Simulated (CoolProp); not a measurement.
A single-stage vapour-compression cycle with the fluid: evaporating at 228.15 K (dew point), condensing at 260.15 K (bubble point), superheat 8 K, subcooling 2 K, compressor efficiency 0.65, no pressure losses. The same conditions are run with several fluids, on thermodynamics alone (safety and materials aside).

The numbers come from the reference Helmholtz-energy equation of state of each fluid (R13: Platzer 1990; carbonyl sulfide: Lemmon 2006; R152A: Outcalt 1996; n-butane: Bücker 2006; sulfur dioxide: Gao 2016; 1-butene: Lemmon 2005) in CoolProp. The equations of Platzer and Polt are older, rougher fits.

```
fluid             cooling COP  pressure ratio  discharge temperature (K)  refrigerating effect (kJ/kg)  volumetric capacity (kJ/m³)
----------------  -----------  --------------  -------------------------  ----------------------------  ---------------------------
R13                      3.77               …                          …                           103                         3110
carbonyl sulfide         4.06            3.38                      337.9                           274                         1110
R152A                       …            4.45                      314.4                           307                            …
n-butane                 4.22               …                      293.4                           368                          140
sulfur dioxide           3.95            5.56                      390.2                           383                            …
1-butene                 4.21            4.67                          …                             …                          180
```

Problem. Fill in the missing entries.

Solution. 
- R13, pressure ratio: 2.77
- R13, discharge temperature (K): 290.9
- R152A, cooling COP: 4.15
- R152A, volumetric capacity (kJ/m³): 381
- n-butane, pressure ratio: 4.83
- sulfur dioxide, volumetric capacity (kJ/m³): 200
- 1-butene, discharge temperature (K): 300.8
- 1-butene, refrigerating effect (kJ/kg): 375
